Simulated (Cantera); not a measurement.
Source: NASA polynomial tables (part measured, part estimated), evaluated in Cantera. Values are per mole of reaction as written; species without (g) are pure solids or liquids, kept so even where they would boil at 1 bar.

N2O(g) + 3 B2O3 → 3 B2O2(g) + 2 NO2(g)

```
T (K)    ΔH° (kJ)   ΔS° (J/K)    ΔG° (kJ)     log10 K
-----  ----------  ----------  ----------  ----------
725        2352.8       710.7      1837.5     -132.39
775        2346.2       701.8      1802.2     -121.47
825    (withheld)  (withheld)  (withheld)  (withheld)
875        2333.8       686.8      1732.8     -103.44
925        2328.3       680.7      1698.7      -95.92
975    (withheld)  (withheld)  (withheld)  (withheld)
1025       2318.0       670.1      1631.1      -83.12
1075       2312.9       665.2      1597.7      -77.63
1125       2307.8       660.6      1564.6      -72.64
1175       2302.9       656.3      1531.7      -68.09
1225   (withheld)  (withheld)  (withheld)  (withheld)
```

Question: Fill in the missing entries.

Answer: 
- 825, ΔH° (kJ): 2339.8
- 825, ΔS° (J/K): 693.8
- 825, ΔG° (kJ): 1767.4
- 825, log10 K: -111.90
- 975, ΔH° (kJ): 2323.2
- 975, ΔS° (J/K): 675.3
- 975, ΔG° (kJ): 1664.8
- 975, log10 K: -89.19
- 1225, ΔH° (kJ): 2298.0
- 1225, ΔS° (J/K): 652.3
- 1225, ΔG° (kJ): 1499.0
- 1225, log10 K: -63.91
